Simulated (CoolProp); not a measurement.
The fluid at 293.15 K and 0.00989 MPa is throttled through a valve to 0.00399 MPa with no heat exchange. The same conditions are run with several fluids, on thermodynamics alone (safety and materials aside).

Values from CoolProp's reference Helmholtz-energy equation of state of each fluid (n-pentane: Thol 2019; oxygen: Schmidt 1985; R11: Jacobsen 1992; R21: Platzer 1990; diethyl ether: Thol 2014). The equations of Platzer and Polt are older, rougher fits.

| fluid | temperature change (K) | final density (kg/m³) |
|---|---|---|
| n-pentane | -0.2 | ? |
| oxygen | ? | ? |
| R11 | -0.2 | ? |
| R21 | -0.3 | ? |
| diethyl ether | -0.3 | ? |

Task: Some entries are withheld; supply them.

Result: 
- n-pentane, final density (kg/m³): 0.118
- oxygen, temperature change (K): -0.0
- oxygen, final density (kg/m³): 0.0524
- R11, final density (kg/m³): 0.225
- R21, final density (kg/m³): 0.169
- diethyl ether, final density (kg/m³): 0.122
